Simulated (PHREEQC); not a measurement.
**Alkaline etch or developer**

Dissolve 0.00096 mol LiOH, 0.00022 mol H4SiO4 and 6e-05 mol Na2CO3 per kg of water at 28 °C. Closed to the air; pH follows from the charge balance.

All values are PHREEQC results (ion-association model, phreeqc.dat), not measurements.

Problem. Give the saturation index SI = log(IAP/K) of Quartz (SiO2), SiO2(a) (SiO2), Chalcedony (SiO2), before anything precipitates. Which could form?

Solution. Quartz -0.76; SiO2(a) -2.01; Chalcedony -1.18. All of them are undersaturated. (pH 10.77.)
